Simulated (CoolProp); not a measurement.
The fluid at 129.04 K and 0.579 MPa is throttled through a valve to 0.221 MPa with no heat exchange. The same conditions are run with several fluids, on thermodynamics alone (safety and materials aside).

Model: reference Helmholtz-energy equation of state of each fluid (ethylene: Smukala 2000; CF4 (R14): Platzer 1990; R124: de Vries 1995; methane: Setzmann 1991; R1234yf: Lemmon 2022), in CoolProp. The equations of Platzer and Polt are older, rougher fits.

```tsv
fluid	temperature change (K)	final phase	final density (kg/m³)
ethylene	+0.2	liquid	[?]
CF4 (R14)	+0.2	liquid	1690
R124	+0.2	liquid	[?]
methane	-7.0	[?]	[?]
R1234yf	+0.2	liquid	[?]
```

Task: Fill in the missing entries.

Result: 
- ethylene, final density (kg/m³): 622
- R124, final density (kg/m³): 1830
- methane, final phase: two-phase, vapour fraction 0.052
- methane, final density (kg/m³): 61.2
- R1234yf, final density (kg/m³): 1560
